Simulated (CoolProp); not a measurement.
The fluid at 298.15 K and 0.695 MPa is throttled through a valve to 0.22 MPa with no heat exchange. The same conditions are run with several fluids, on thermodynamics alone (safety and materials aside).

Computed with CoolProp (reference Helmholtz-energy equation of state of each fluid (CHF3 (R23): Penoncello 2003; R13: Platzer 1990; R410A: Lemmon 2003; hydrogen chloride: Thol 2018; ethylene: Smukala 2000)). The equations of Platzer and Polt are older, rougher fits. Blends and air are pseudo-pure fits.

```csv
fluid,temperature change (K),final density (kg/m³)
CHF3 (R23),?,6.47
R13,?,?
R410A,-10.3,6.90
hydrogen chloride,?,3.37
ethylene,?,?
```

Problem. Fill in the missing entries.

Solution. 
- CHF3 (R23), temperature change (K): -6.3
- R13, temperature change (K): -5.6
- R13, final density (kg/m³): 9.66
- hydrogen chloride, temperature change (K): -7.6
- ethylene, temperature change (K): -5.0
- ethylene, final density (kg/m³): 2.57
